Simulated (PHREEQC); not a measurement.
0.3 g of hydrous ferric oxide (600 m²/g; 0.2 weak and 0.005 strong sites per Fe, Dzombak-Morel constants, diffuse double layer) in 1 kg of water with 0.1 mol/kgw of an inert sodium salt and 1.8e-06 mol/kgw BaCl2 and 0.0019 mol/kgw ZnSO4, at 25 °C; the pH is set by adding NaOH or the inert anion's acid. Oxygen is held at 0.21 atm. CO2 from the air is kept out. Precipitation was switched off in this run.

The numbers come from PHREEQC with the ion-association model, wateq4f.dat.

Task: Predict S sorbed (%), Zn sorbed (%), surface charge σ (C/m²), surface potential ψ (mV) at pH = 4.5, 5.5, 6, 9, 9.5.

Result: 
| pH | S sorbed (%) | Zn sorbed (%) | surface charge σ (C/m²) | surface potential ψ (mV) |
|---|---|---|---|---|
| 4.5 | 13.4 | 0.2 | 0.081 | 77 |
| 5.5 | 10.6 | 1.6 | 0.070 | 70 |
| 6 | 8.2 | 5.7 | 0.063 | 66 |
| 9 | 0.8 | 22.5 | 0.084 | 79 |
| 9.5 | 0.1 | 20.5 | 0.050 | 56 |

Along this series the solution becomes supersaturated in solids that the run did not let form, among them Barite, Zincite(c), Zn4(OH)6SO4, Zn5(OH)8Cl2.
